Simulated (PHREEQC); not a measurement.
## Single salt, acid or base with sulfide liquor: an equilibrium model

Solution A (4.5 mmol/kgw H3PO4) is mixed with solution B (0.49 mmol/kgw H2S, 0.52 mmol/kgw NaCl and 2.6 mmol/kgw NaAsO2) at 25 °C; shares are by mass of water, 1 kg in all. No oxygen is let in. CO2 from the air is kept out. Solids allowed: Arsenolite, As2S3(am), Halite. Others were left out.

The series has 21 steps of share of solution B, from 0 to 1.

Model: ion-association model, wateq4f.dat, run in PHREEQC.

**Question.** Which solids form, in which order, and at which step of the series does each first stand?

**Answer.** As2S3(am) from share of solution B = 0.05 (pH 2.55), last present at share of solution B = 0.7.

**Question.** Between which two steps does the pH jump most, and from what to what?

**Answer.** Between share of solution B = 0.6 and 0.65: from 3.73 to 5.99.

The polysulfide entries of wateq4f.dat were taken out for this run. H3PO4, which wateq4f.dat lacks, is added to it with the constant of phreeqc.dat.
